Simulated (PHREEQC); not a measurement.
Acid mine or pickling water

Model water analysis in mg/kgw, 60 °C, pH 2.72, pe 8.3:

```tsv
constituent	mg/kgw
Na	664
K	3.9
Ca	199
Mg	136
Cl	628
S(6) as SO4	2000
Al	61.8
B	0.124
Ba	2.75
Mn(2)	1.6
```

Valence states are taken as typed.

Equilibrium calculation in PHREEQC: ion-association model, phreeqc.dat.

Each row changes one thing in this solution. No solid was allowed to form.

| case | ionic strength (mol/kgw) | SO4-2 (mol/kgw) | Ca+2 (mol/kgw) | MgSO4 (mol/kgw) | Mg+2 (mol/kgw) | HSO4- (mol/kgw) | SI of Gypsum (CaSO4:2H2O) | SI of Barite (BaSO4) |
|---|---|---|---|---|---|---|---|---|
| as made | 0.0627 | 0.0110 | 0.00346 | 0.00281 | 0.00278 | 0.00247 | -0.53 | +1.86 |
| Mg from 136 to 272 mg/kgw | 0.0667 | 0.00949 | 0.00365 | 0.00511 | 0.00607 | 0.00210 | -0.59 | +1.82 |
| B from 0.124 to 0.062 mg/kgw | 0.0627 | 0.0110 | 0.00346 | 0.00281 | 0.00278 | 0.00247 | -0.53 | +1.86 |

Species that the database lacks are ignored. Some of these states are supersaturated (in Barite, for instance). Constants without temperature data keep their 25 °C values here.
